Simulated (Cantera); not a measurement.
A perfectly stirred reactor is fed with 10.0 % C2H4, 23.1 % O2, 66.9 % N2, equivalence ratio 1.3, at 2850 Torr; it is adiabatic with a 423 K inlet, and is followed from long to short residence time, starting on the burning branch (τ in s: 0.045, 0.02, 0.0089, 0.004, 0.0018, 0.00079, 0.00035, 0.00016, 6.9e-05, 3.1e-05).

Computed with Cantera and GRI-Mech 3.0 (53 species, 325 reactions). GRI-Mech 3.0 was tuned for natural gas; its chemistry of ethylene as a main component is partial and can be far from experiment.

x: mole fraction; the columns are a selection and need not sum to one.

```csv
τ (s),T (K),x C2H4,x O2,x OH,x CH2O,x CH4,x H2
0.045,2640,(withheld),0.000985,0.00511,1.00e-7,1.47e-7,0.0292
0.020,2637,(withheld),0.00104,0.00522,2.14e-7,3.11e-7,0.0292
0.0089,2633,(withheld),0.00117,0.00544,4.49e-7,6.21e-7,0.0293
0.0040,2625,(withheld),0.00140,0.00583,8.96e-7,1.12e-6,0.0294
0.0018,2610,(withheld),0.00184,0.00647,1.68e-6,1.82e-6,0.0296
0.00079,2585,(withheld),0.00259,0.00741,3.04e-6,2.70e-6,0.0300
0.00035,2548,(withheld),0.00376,0.00854,5.22e-6,3.83e-6,0.0306
0.00016,2503,(withheld),0.00535,0.00965,8.72e-6,5.54e-6,0.0314
6.9e-5,2443,(withheld),0.00773,0.0106,1.57e-5,9.22e-6,0.0324
3.1e-5,2379,(withheld),0.0111,0.0109,2.93e-5,1.76e-5,0.0332
```

### Question
Fill in the missing entries.

### Answer

- 0.045, x C2H4: 3.39e-7
- 0.020, x C2H4: 7.50e-7
- 0.0089, x C2H4: 1.63e-6
- 0.0040, x C2H4: 3.41e-6
- 0.0018, x C2H4: 6.88e-6
- 0.00079, x C2H4: 1.37e-5
- 0.00035, x C2H4: 2.67e-5
- 0.00016, x C2H4: 5.08e-5
- 6.9e-5, x C2H4: 0.000105
- 3.1e-5, x C2H4: 0.000223
